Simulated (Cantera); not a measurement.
Source: NASA polynomial tables (part measured, part estimated), evaluated in Cantera. Values are per mole of reaction as written; species without (g) are pure solids or liquids, kept so even where they would boil at 1 bar.

3 NO(g) + 2 Fe(OH)₃ ⇌ 3 N(g) + 3 H₂O₂(g) + Fe₂O₃, with ΔH° = 1575.2 kJ and ΔS° = 409.4 J/K at 300 K.

Q: How far is the shortcut ΔG° ≈ ΔH°(300 K) − T·ΔS°(300 K) from the full temperature-dependent value at 1100, 1150, 1200, 1250, 1300, 1350, 1400, 1450, 1500 K?

A: 
| T (K) | shortcut (kJ) | full (kJ) | difference (kJ) | difference in log10 K |
|---|---|---|---|---|
| 1100 | 1124.9 | 1128.8 | -3.8 | 0.18 |
| 1150 | 1104.4 | 1109.0 | -4.5 | 0.21 |
| 1200 | 1084.0 | 1089.3 | -5.3 | 0.23 |
| 1250 | 1063.5 | 1069.7 | -6.2 | 0.26 |
| 1300 | 1043.0 | 1050.1 | -7.1 | 0.29 |
| 1350 | 1022.6 | 1030.7 | -8.2 | 0.32 |
| 1400 | 1002.1 | 1011.4 | -9.3 | 0.35 |
| 1450 | 981.6 | 992.1 | -10.5 | 0.38 |
| 1500 | 961.1 | 972.9 | -11.8 | 0.41 |
The shortcut ignores the heat-capacity change of the reaction.
